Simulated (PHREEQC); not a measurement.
Part of a PHREEQC output (ion-association model, wateq4f.dat) (species under 1e-09 mol/kgw left out):

```
Initial solution 1.

-----------------------------Solution composition------------------------------

	Elements           Molality       Moles

	F                 1.438e-02   1.438e-02
	N(-3)             2.128e-03   2.128e-03
	Si                6.400e-05   6.400e-05

----------------------------Description of solution----------------------------

                                       pH  =   2.767      Charge balance
                                       pe  =   4.000
                        Activity of water  =   1.000
                 Ionic strength (mol/kgw)  =   4.014e-03
                       Mass of water (kg)  =   1.000e+00
                 Total alkalinity (eq/kg)  =  -1.226e-02
                       Temperature (°C)  =  30.00
                  Electrical balance (eq)  =  -4.608e-19
 Percent error, 100*(Cat-|An|)/(Cat+|An|)  =  -0.00
                               Iterations  =  20
                                  Total H  = 1.110329e+02
                                  Total O  = 5.550622e+01

----------------------------Distribution of species----------------------------

                                               Log       Log       Log    mole V
   Species          Molality    Activity  Molality  Activity     Gamma  cm³/mol

   H+              1.822e-03   1.710e-03    -2.739    -2.767    -0.027      0.00
   H2O             5.551e+01   9.997e-01     1.744    -0.000     0.000     18.09
F             1.438e-02
   HF              9.633e-03   9.642e-03    -2.016    -2.016     0.000     (0)
   F-              3.681e-03   3.432e-03    -2.434    -2.464    -0.030     (0)
   H2F2            2.018e-04   2.020e-04    -3.695    -3.695     0.000     (0)
   HF2-            1.411e-04   1.316e-04    -3.850    -3.881    -0.030     (0)
   SiF6-2          6.400e-05   4.876e-05    -4.194    -4.312    -0.118     (0)
N(-3)         2.128e-03
   NH4+            2.128e-03   1.986e-03    -2.672    -2.702    -0.030     (0)
Si            6.400e-05
   SiF6-2          6.400e-05   4.876e-05    -4.194    -4.312    -0.118     (0)
   H4SiO4          3.613e-09   3.617e-09    -8.442    -8.442     0.000     (0)

------------------------------Saturation indices-------------------------------

  Phase               SI** log IAP   log K(303 K,   1 atm)

  Chalcedony       -4.95     -8.44   -3.49  SiO2
  Cristobalite     -4.92     -8.44   -3.52  SiO2
  H2(g)           -13.53    -16.71   -3.17  H2
  H2O(g)           -1.38     -0.00    1.38  H2O
  NH3(g)          -10.70     -9.03    1.67  NH3
  O2(g)           -54.46    -57.38   -2.93  O2
  Quartz           -4.53     -8.44   -3.91  SiO2
  Silicagel        -5.48     -8.44   -2.96  SiO2
  SiO2(a)          -5.77     -8.44   -2.67  SiO2

**For a gas, SI = log10(fugacity). Fugacity = pressure * phi / 1 atm.
  For ideal gases, phi = 1.
```

What share of the F does its main species hold, and what mean charge does dissolved F carry?

HF holds 67 % of the F; over all its species the charge per F is -0.27.

Precipitation was switched off in this run. SiF6-2 is the database's only silicon fluoride. Rows of some solids may be left out of the saturation table. The pe isn't typed and stays at its default of 4, so the indices of metals, sulfur and redox gases mean little.
